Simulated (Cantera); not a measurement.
An isothermal, constant-pressure homogeneous reactor starts with CH4 : H2O : H2 = 1 : 0.35 : 0.051 (molar parts), at 1425 K and 4.93 atm.

Model: GRI-Mech 3.0 (53 species, 325 reactions), integrated in Cantera. GRI-Mech 3.0 stops at C3 and has no aromatics, soot or wall deposition, so with more carbon than oxygen in the feed, carbon stays in small species such as C2H2 where larger ones or solid carbon would form.

One state of this run: x CH4 = 0.701; x H2O = 0.249; x H2 = 0.0455; x H2O2 = <1e-12; x CH2O = 8.15e-7. x: mole fraction; the columns are a selection and need not sum to one.

### Question
Which value of t (s) does it belong to?
A) 4.32
B) 27.7
C) 0.0164
D) 0.000400

### Answer
C, 0.0164
